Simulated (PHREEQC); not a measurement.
Solution (25 °C): 14 mmol/kgw CdCl2 and 0.21 mmol/kgw FeSO4. Closed to the air; pH follows from the charge balance.

All values are PHREEQC results (ion-association model, wateq4f.dat), not measurements.

### Question
Give the saturation index SI = log(IAP/K) of CdOHCl (CdOHCl), Melanterite (FeSO4:7H2O), Cd(OH)2 (Cd(OH)2), before anything precipitates. Which could form?

### Answer
CdOHCl -1.93; Melanterite -5.87; Cd(OH)2 -4.49. All of them are undersaturated. (pH 5.80.)
